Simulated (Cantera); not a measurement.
An isothermal, constant-pressure homogeneous reactor starts with 2.90 % CH4, 96.8 % H2, 0.329 % CO2, at 2425 K and 0.0132 atm.

Model: GRI-Mech 3.0 (53 species, 325 reactions), integrated in Cantera. GRI-Mech 3.0 stops at C3 and has no aromatics, soot or wall deposition, so with more carbon than oxygen in the feed, carbon stays in small species such as C2H2 where larger ones or solid carbon would form. Radical loss at walls, strong at low pressure, is not modelled.

x: mole fraction; the columns are a selection and need not sum to one.

```csv
t (s),x CH4,x H2,x CO2,x H2O2,x CH2O,x C2H4
2.00e-6,0.0290,0.968,0.00329,<1e-12,<1e-12,7.67e-12
8.76e-6,0.0289,0.968,0.00329,<1e-12,1.15e-11,6.09e-10
3.84e-5,0.0287,0.967,0.00329,<1e-12,9.59e-10,7.82e-8
0.000168,0.0276,0.965,0.00325,<1e-12,(withheld),5.88e-6
0.000737,0.0229,0.957,0.00265,<1e-12,(withheld),0.000114
0.00323,0.00768,0.949,0.000202,<1e-12,(withheld),6.31e-5
0.0141,0.000690,0.942,1.65e-6,<1e-12,(withheld),2.21e-6
0.0620,0.000136,0.926,6.46e-7,<1e-12,(withheld),6.71e-7
0.271,5.79e-6,0.889,6.17e-12,<1e-12,5.54e-11,2.53e-7
1.19,2.24e-6,0.843,1.82e-12,<1e-12,2.79e-11,1.28e-7
5.21,2.09e-6,0.839,1.71e-12,<1e-12,2.65e-11,1.22e-7
22.8,2.09e-6,0.839,1.71e-12,<1e-12,2.65e-11,1.22e-7
100,2.09e-6,0.839,1.71e-12,<1e-12,2.65e-11,1.22e-7
```

Question: Fill in the missing entries.

Answer: 
- 0.000168, x CH2O: 4.96e-8
- 0.000737, x CH2O: 3.06e-7
- 0.00323, x CH2O: 2.44e-7
- 0.0141, x CH2O: 3.70e-8
- 0.0620, x CH2O: 3.98e-9
